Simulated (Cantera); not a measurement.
Cantera run, input and output.

```python
import numpy as np
import cantera as ct

gas = ct.Solution("gri30.yaml")
gas.TPX = 1750, 1000000, {'C2H4': 2.1, 'O2': 2, 'N2': 7.52}
reactor = ct.IdealGasConstPressureReactor(gas, energy="on", clone=False)
net = ct.ReactorNet([reactor])
net.rtol, net.atol = 1e-08, 1e-16
show = ['C2H4', 'O2', 'NO', 'CO', 'CH3', 'CH2']
times = np.geomspace(3e-06, 3, 16)

steps = ct.SolutionArray(gas, extra=["t"])
rows = []
print(f"{'t/s':>10s}{'T/K':>9s}{'P/Pa':>11s}" + "".join(f"{s:>11s}" for s in show))
for t in times:
    while net.time < t:
        t_next = net.step()
        steps.append(gas.state, t=t_next)
    rows.append([np.interp(t, steps.t, y) for y in (steps.T, steps.P, *steps(*show).X.T)])
    print(f"{t:10.3e}{rows[-1][0]:9.1f}{rows[-1][1]:11.4g}" + "".join(f"{x:11.3e}" for x in rows[-1][2:]))
rate = np.gradient(steps.T, steps.t)
print("integrator steps:", len(steps.t))
if steps.T.max() > steps.T[0] + 200:
    print(f"time of steepest temperature rise: {steps.t[rate.argmax()]:.4e} s")
gas.TPX = 1750, 1000000, {'C2H4': 2.1, 'O2': 2, 'N2': 7.52}
gas.equilibrate("HP")
print(f"equilibrium (HP): T = {gas.T:.1f} K  " + "  ".join(f"{s} {gas[s].X[0]:.3e}" for s in show))
```

Result:

```
       t/s      T/K       P/Pa       C2H4         O2         NO         CO        CH3        CH2
 3.000e-06   2668.5      1e+06  2.230e-04  1.375e-03  2.295e-05  1.699e-01  3.236e-03  2.353e-04
 7.536e-06   2675.3      1e+06  8.473e-05  1.322e-06  4.725e-05  1.855e-01  1.738e-03  1.173e-04
 1.893e-05   2660.0      1e+06  5.448e-05  3.767e-07  7.606e-05  2.071e-01  1.285e-03  7.642e-05
 4.755e-05   2643.8      1e+06  3.052e-05  1.076e-07  8.278e-05  2.279e-01  8.148e-04  4.258e-05
 1.194e-04   2631.2      1e+06  1.604e-05  1.985e-08  5.570e-05  2.424e-01  4.367e-04  2.081e-05
 3.000e-04   2623.9      1e+06  9.206e-06  2.007e-09  1.919e-05  2.500e-01  2.041e-04  9.237e-06
 7.536e-04   2620.6      1e+06  6.630e-06  6.884e-11  2.133e-06  2.530e-01  8.393e-05  3.707e-06
 1.893e-03   2619.5      1e+06  5.903e-06  8.963e-13  8.603e-08  2.536e-01  3.877e-05  1.699e-06
 4.755e-03   2619.1      1e+06  5.371e-06  3.580e-13  4.319e-08  2.536e-01  3.364e-05  1.471e-06
 1.194e-02   2618.4      1e+06  4.293e-06  3.618e-13  4.141e-08  2.536e-01  3.000e-05  1.308e-06
 3.000e-02   2617.2      1e+06  2.509e-06  3.605e-13  3.769e-08  2.536e-01  2.288e-05  9.928e-07
 7.536e-02   2616.1      1e+06  9.157e-07  2.985e-13  2.882e-08  2.536e-01  1.417e-05  6.120e-07
 1.893e-01   2615.9      1e+06  5.111e-07  2.454e-13  2.332e-08  2.536e-01  1.108e-05  4.782e-07
 4.755e-01   2615.8      1e+06  5.009e-07  2.436e-13  2.314e-08  2.536e-01  1.099e-05  4.744e-07
 1.194e+00   2615.8      1e+06  5.009e-07  2.436e-13  2.314e-08  2.536e-01  1.099e-05  4.744e-07
 3.000e+00   2615.8      1e+06  5.009e-07  2.436e-13  2.314e-08  2.536e-01  1.099e-05  4.744e-07
integrator steps: 1781
time of steepest temperature rise: 1.2204e-06 s
equilibrium (HP): T = 2615.8 K  C2H4 5.023e-07  O2 2.487e-13  NO 2.358e-08  CO 2.536e-01  CH3 1.109e-05  CH2 4.786e-07
```

Detailed kinetics in Cantera: GRI-Mech 3.0 (53 species, 325 reactions). GRI-Mech 3.0 was tuned for natural gas; its chemistry of ethylene as a main component is partial and can be far from experiment.
